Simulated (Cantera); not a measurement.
An adiabatic, constant-volume homogeneous reactor starts with C₂H₄ : O₂ : N₂ = 1 : 1.5 : 5.64 (molar parts), equivalence ratio 2.0, at 1500 K and 0.670 bar. Integrator tolerance rtol = 1e-08.

Cantera simulation using GRI-Mech 3.0 (53 species, 325 reactions); the numbers are that mechanism's predictions, not measurements. GRI-Mech 3.0 was tuned for natural gas; its chemistry of ethylene as a main component is partial and can be far from experiment. Above 3000 K some thermodynamic fits are extrapolated.

Task: What does this change do: 0.3 parts H2 added?

Result: 
```tsv
quantity	before	after
time of steepest temperature rise	40.5 µs	31.6 µs
temperature at 9.00 s	2971 K	2943 K
equilibrium temperature	2971 K	2943 K
x(C₂H₄) at 9.00 s	<1e-12 (gas-phase equilibrium <1e-12)	<1e-12 (gas-phase equilibrium <1e-12)
x(O₂) at 9.00 s	0.000459 (gas-phase equilibrium 0.000459)	0.000283 (gas-phase equilibrium 0.000283)
x(HCN) at 9.00 s	2.29e-7 (gas-phase equilibrium 2.29e-7)	2.79e-7 (gas-phase equilibrium 2.79e-7)
x(HO₂) at 9.00 s	3.87e-7 (gas-phase equilibrium 3.87e-7)	2.58e-7 (gas-phase equilibrium 2.58e-7)
x(CH₂O) at 9.00 s	1.30e-8 (gas-phase equilibrium 1.30e-8)	1.51e-8 (gas-phase equilibrium 1.51e-8)
x(C₂H₂) at 9.00 s	<1e-12 (gas-phase equilibrium <1e-12)	<1e-12 (gas-phase equilibrium <1e-12)
```

Task: What does this change do: 0.26 parts CO2 added?

Result: 
```
quantity                                                              before                                      after
---------------------------------  -----------------------------------------  -----------------------------------------
time of steepest temperature rise                                    40.5 µs                                    41.4 µs
temperature at 9.00 s                                                 2971 K                                     2925 K
equilibrium temperature                                               2971 K                                     2925 K
x(C₂H₄) at 9.00 s                      <1e-12 (gas-phase equilibrium <1e-12)      <1e-12 (gas-phase equilibrium <1e-12)
x(O₂) at 9.00 s                    0.000459 (gas-phase equilibrium 0.000459)  0.000653 (gas-phase equilibrium 0.000653)
x(HCN) at 9.00 s                     2.29e-7 (gas-phase equilibrium 2.29e-7)    1.58e-7 (gas-phase equilibrium 1.58e-7)
x(HO₂) at 9.00 s                     3.87e-7 (gas-phase equilibrium 3.87e-7)    5.01e-7 (gas-phase equilibrium 5.01e-7)
x(CH₂O) at 9.00 s                    1.30e-8 (gas-phase equilibrium 1.30e-8)    1.17e-8 (gas-phase equilibrium 1.17e-8)
x(C₂H₂) at 9.00 s                      <1e-12 (gas-phase equilibrium <1e-12)      <1e-12 (gas-phase equilibrium <1e-12)
```
